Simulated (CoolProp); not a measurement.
The fluid at 293.15 K and 0.147 MPa flows at 1.6 m/s in a round tube of 2 mm bore and 0.25 µm roughness, fully developed (64/Re and Nu = 3.66 if laminar; Colebrook and Gnielinski if turbulent). The same conditions are run with several fluids, on thermodynamics alone (safety and materials aside).

The numbers come from the reference Helmholtz-energy equation of state of each fluid (n-butane: Bücker 2006; CHF3 (R23): Penoncello 2003; C2F6 (R116): Lemmon 2006) in CoolProp.

```tsv
fluid	Reynolds number	Darcy friction factor	pressure drop (Pa/m)	heat-transfer coefficient (W/(m² K))	mass flow (kg/h)
n-butane	1620	0.0395	93.1	29.4	0.0666
CHF3 (R23)	932	0.0687	188	24.6	0.0773
C2F6 (R116)	1950	0.0328	178	26.4	0.153
```

Transport values come from each fluid's own correlations; those of C2F6 (R116) are estimates that may be off by 10 % or more.
